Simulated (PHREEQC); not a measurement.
PHREEQC input (ion-association model, wateq4f.dat):

```
SOLUTION 1
  temp 25
  units mmol/kgw
  pH 7 charge
  S(6) 2.59
  Fe(2) 2
  Cl 3.4
  Ni 1.7
  Na 1.18
END
```

Output:

```
Initial solution 1.

-----------------------------Solution composition------------------------------

	Elements           Molality       Moles

	Cl                3.400e-03   3.400e-03
	Fe(2)             2.000e-03   2.000e-03
	Na                1.180e-03   1.180e-03
	Ni                1.700e-03   1.700e-03
	S(6)              2.590e-03   2.590e-03

----------------------------Description of solution----------------------------

                                       pH  =   6.179      Charge balance
                                       pe  =   4.000
                        Activity of water  =   1.000
                 Ionic strength (mol/kgw)  =   1.282e-02
                       Mass of water (kg)  =   1.000e+00
                 Total alkalinity (eq/kg)  =   7.242e-15
                       Temperature (°C)  =  25.00
                  Electrical balance (eq)  =   6.977e-13
 Percent error, 100*(Cat-|An|)/(Cat+|An|)  =   0.00
                               Iterations  =   4
                                  Total H  = 1.110124e+02
                                  Total O  = 5.551658e+01

----------------------------Distribution of species----------------------------

                                               Log       Log       Log    mole V
   Species          Molality    Activity  Molality  Activity     Gamma  cm³/mol

   H+              7.324e-07   6.630e-07    -6.135    -6.179    -0.043      0.00
   OH-             1.698e-08   1.510e-08    -7.770    -7.821    -0.051     (0)
   H2O             5.551e+01   9.998e-01     1.744    -0.000     0.000     18.07
Cl            3.400e-03
   Cl-             3.387e-03   3.012e-03    -2.470    -2.521    -0.051     (0)
   NiCl+           7.797e-06   6.950e-06    -5.108    -5.158    -0.050     (0)
   FeCl+           5.211e-06   4.658e-06    -5.283    -5.332    -0.049     (0)
   NiCl2           7.579e-08   7.601e-08    -7.120    -7.119     0.001     (0)
Fe(2)         2.000e-03
   Fe+2            1.731e-03   1.120e-03    -2.762    -2.951    -0.189     (0)
   FeSO4           2.637e-04   2.644e-04    -3.579    -3.578     0.001     (0)
   FeCl+           5.211e-06   4.658e-06    -5.283    -5.332    -0.049     (0)
   FeOH+           5.976e-07   5.343e-07    -6.224    -6.272    -0.049     (0)
   FeHSO4+         1.293e-09   1.152e-09    -8.888    -8.938    -0.050     (0)
   Fe(OH)2         6.838e-12   6.858e-12   -11.165   -11.164     0.001     (0)
   Fe(OH)3-        4.299e-16   3.843e-16   -15.367   -15.415    -0.049     (0)
H(0)          6.205e-24
   H2              3.102e-24   3.111e-24   -23.508   -23.507     0.001     (0)
Na            1.180e-03
   Na+             1.172e-03   1.046e-03    -2.931    -2.980    -0.049     (0)
   NaSO4-          7.777e-06   6.962e-06    -5.109    -5.157    -0.048     (0)
Ni            1.700e-03
   Ni+2            1.455e-03   9.186e-04    -2.837    -3.037    -0.200     (0)
   NiSO4           2.371e-04   2.378e-04    -3.625    -3.624     0.001     (0)
   NiCl+           7.797e-06   6.950e-06    -5.108    -5.158    -0.050     (0)
   NiOH+           2.145e-07   1.912e-07    -6.669    -6.718    -0.050     (0)
   NiCl2           7.579e-08   7.601e-08    -7.120    -7.119     0.001     (0)
   Ni(SO4)2-2      2.685e-08   1.695e-08    -7.571    -7.771    -0.200     (0)
   Ni(OH)2         2.083e-10   2.089e-10    -9.681    -9.680     0.001     (0)
   Ni(OH)3-        3.535e-15   3.151e-15   -14.452   -14.502    -0.050     (0)
O(0)          0.000e+00
   O2              0.000e+00   0.000e+00   -45.367   -45.366     0.001     (0)
S(6)          2.590e-03
   SO4-2           2.081e-03   1.327e-03    -2.682    -2.877    -0.195     (0)
   FeSO4           2.637e-04   2.644e-04    -3.579    -3.578     0.001     (0)
   NiSO4           2.371e-04   2.378e-04    -3.625    -3.624     0.001     (0)
   NaSO4-          7.777e-06   6.962e-06    -5.109    -5.157    -0.048     (0)
   HSO4-           9.589e-08   8.556e-08    -7.018    -7.068    -0.049     (0)
   Ni(SO4)2-2      2.685e-08   1.695e-08    -7.571    -7.771    -0.200     (0)
   FeHSO4+         1.293e-09   1.152e-09    -8.888    -8.938    -0.050     (0)

------------------------------Saturation indices-------------------------------

  Phase               SI** log IAP   log K(298 K,   1 atm)

  Bunsenite        -3.13      9.32   12.45  NiO
  H2(g)           -20.36    -23.51   -3.15  H2
  H2O(g)           -1.51     -0.00    1.51  H2O
  Halite           -7.08     -5.50    1.58  NaCl
  Melanterite      -3.62     -5.83   -2.21  FeSO4:7H2O
  Mirabilite       -7.72     -8.84   -1.11  Na2SO4:10H2O
  Morenosite       -3.55     -5.91   -2.36  NiSO4:7H2O
  Ni(OH)2          -1.48      9.32   10.80  Ni(OH)2
  Ni4(OH)6SO4      -9.95     22.05   32.00  Ni4(OH)6SO4
  O2(g)           -42.47    -45.37   -2.89  O2
  Retgersite       -3.87     -5.91   -2.04  NiSO4:6H2O
  Thenardite       -8.66     -8.84   -0.18  Na2SO4

**For a gas, SI = log10(fugacity). Fugacity = pressure * phi / 1 atm.
  For ideal gases, phi = 1.
```

This is a speciation only: nothing precipitates in the calculation. Species that the database lacks are ignored. Rows of some solids may be left out of the saturation table. The pe isn't typed and stays at its default of 4, so the indices of metals, sulfur and redox gases mean little.
